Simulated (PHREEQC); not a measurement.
PHREEQC input (ion-association model, phreeqc.dat):

```
SOLUTION 1
  temp 25
  units mol/kgw
  pH 7 charge
  S(6) 0.25086
  Fe(2) 0.24
  Mg 0.01
  Na 0.00172
END
```

Output (species under 1e-10 mol/kgw left out):

```
Initial solution 1.

-----------------------------Solution composition------------------------------

	Elements           Molality       Moles

	Fe(2)             2.400e-01   2.400e-01
	Mg                1.000e-02   1.000e-02
	Na                1.720e-03   1.720e-03
	S(6)              2.509e-01   2.509e-01

----------------------------Description of solution----------------------------

                                       pH  =   5.816      Charge balance
                                       pe  =   4.000
    Specific Conductance (µS/cm,  25°C)  = 16858
                        Density (g/cm³)  =   1.03279
                               Volume (L)  =   1.00484
                        Activity of water  =   0.994
                 Ionic strength (mol/kgw)  =   4.943e-01
                       Mass of water (kg)  =   1.000e+00
                 Total alkalinity (eq/kg)  =  -8.519e-17
                       Temperature (°C)  =  25.00
                  Electrical balance (eq)  =   2.609e-14
 Percent error, 100*(Cat-|An|)/(Cat+|An|)  =   0.00
                               Iterations  =   8
                                  Total H  = 1.110125e+02
                                  Total O  = 5.650967e+01

----------------------------Distribution of species----------------------------

                                               Log       Log       Log    mole V
   Species          Molality    Activity  Molality  Activity     Gamma  cm³/mol

   H+              1.997e-06   1.527e-06    -5.700    -5.816    -0.116      0.00
   OH-             1.040e-08   6.586e-09    -7.983    -8.181    -0.198     -2.94
   H2O             5.551e+01   9.936e-01     1.744    -0.003     0.000     18.07
Fe(2)         2.400e-01
   FeSO4           1.209e-01   1.354e-01    -0.918    -0.868     0.049     18.97
   Fe+2            1.191e-01   2.984e-02    -0.924    -1.525    -0.601    -20.88
   FeOH+           9.007e-06   6.140e-06    -5.045    -5.212    -0.166     (0)
   FeHSO4+         1.855e-06   1.359e-06    -5.732    -5.867    -0.135     (0)
Mg            1.000e-02
   MgSO4           6.101e-03   6.837e-03    -2.215    -2.165     0.049      5.84
   Mg+2            3.898e-03   1.143e-03    -2.409    -2.942    -0.533    -20.57
   MgOH+           3.756e-09   2.700e-09    -8.425    -8.569    -0.143     (0)
Na            1.720e-03
   Na+             1.519e-03   1.090e-03    -2.819    -2.963    -0.144     -0.64
   NaSO4-          2.013e-04   1.394e-04    -3.696    -3.856    -0.160     20.04
S(6)          2.509e-01
   SO4-2           1.237e-01   2.552e-02    -0.908    -1.593    -0.685     17.05
   FeSO4           1.209e-01   1.354e-01    -0.918    -0.868     0.049     18.97
   MgSO4           6.101e-03   6.837e-03    -2.215    -2.165     0.049      5.84
   NaSO4-          2.013e-04   1.394e-04    -3.696    -3.856    -0.160     20.04
   HSO4-           5.170e-06   3.789e-06    -5.287    -5.421    -0.135     40.87
   FeHSO4+         1.855e-06   1.359e-06    -5.732    -5.867    -0.135     (0)

------------------------------Saturation indices-------------------------------

  Phase               SI** log IAP   log K(298 K,   1 atm)

  H2(g)           -19.68    -22.78   -3.10  H2
  H2O(g)           -1.51     -0.00    1.50  H2O
  Melanterite      -0.93     -3.14   -2.21  FeSO4:7H2O
  O2(g)           -43.93    -46.82   -2.89  O2

**For a gas, SI = log10(fugacity). Fugacity = pressure * phi / 1 atm.
  For ideal gases, phi = 1.
```

No solid was allowed to form. Species that the database lacks are ignored. Rows of some solids may be left out of the saturation table. The pe isn't typed and stays at its default of 4, so the indices of metals, sulfur and redox gases mean little.
